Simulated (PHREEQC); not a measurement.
Part of a PHREEQC output (ion-association model, phreeqc.dat) (species under 1e-09 mol/kgw left out):

```
Initial solution 1.

-----------------------------Solution composition------------------------------

	Elements           Molality       Moles

	Fe(2)             3.200e-02   3.200e-02
	S(6)              3.620e-02   3.620e-02

----------------------------Description of solution----------------------------

                                       pH  =   2.531      Charge balance
                                       pe  =   4.000
    Specific Conductance (µS/cm,  49°C)  = 7417
                        Density (g/cm³)  =   0.99357
                               Volume (L)  =   1.01178
                        Activity of water  =   0.999
                 Ionic strength (mol/kgw)  =   7.540e-02
                       Mass of water (kg)  =   1.000e+00
                 Total alkalinity (eq/kg)  =  -8.400e-03
                       Temperature (°C)  =  49.00
                  Electrical balance (eq)  =   1.173e-15
 Percent error, 100*(Cat-|An|)/(Cat+|An|)  =   0.00
                               Iterations  =  10
                                  Total H  = 1.110208e+02
                                  Total O  = 5.565102e+01

----------------------------Distribution of species----------------------------

                                               Log       Log       Log    mole V
   Species          Molality    Activity  Molality  Activity     Gamma  cm³/mol

   H+              3.543e-03   2.944e-03    -2.451    -2.531    -0.080      0.00
   H2O             5.551e+01   9.990e-01     1.744    -0.000     0.000     18.23
Fe(2)         3.200e-02
   Fe+2            1.793e-02   7.498e-03    -1.746    -2.125    -0.379    -20.37
   FeSO4           1.367e-02   1.391e-02    -1.864    -1.857     0.008      0.27
   FeHSO4+         4.016e-04   3.169e-04    -3.396    -3.499    -0.103     (0)
   FeOH+           5.333e-09   4.230e-09    -8.273    -8.374    -0.101     (0)
S(6)          3.620e-02
   SO4-2           1.767e-02   6.950e-03    -1.753    -2.158    -0.405     17.20
   FeSO4           1.367e-02   1.391e-02    -1.864    -1.857     0.008      0.27
   HSO4-           4.455e-03   3.516e-03    -2.351    -2.454    -0.103     41.52
   FeHSO4+         4.016e-04   3.169e-04    -3.396    -3.499    -0.103     (0)

------------------------------Saturation indices-------------------------------

  Phase               SI** log IAP   log K(322 K,   1 atm)

  H2(g)           -13.17    -16.31   -3.14  H2
  H2O(g)           -0.94     -0.00    0.94  H2O
  Melanterite      -2.32     -4.29   -1.96  FeSO4:7H2O
  O2(g)           -49.57    -52.60   -3.03  O2

**For a gas, SI = log10(fugacity). Fugacity = pressure * phi / 1 atm.
  For ideal gases, phi = 1.
```

What share of the S does its main species hold, and what mean charge does dissolved S carry?

SO4-2 holds 49 % of the S; over all its species the charge per S is -1.09.

Precipitation was switched off in this run. At this temperature some constants are extrapolated from 25 °C, and those without enthalpy data are left unchanged. Rows of some solids may be left out of the saturation table. The pe isn't typed and stays at its default of 4, so the indices of metals, sulfur and redox gases mean little. Solids whose constants lack an enthalpy keep their 25 °C log K in the table.
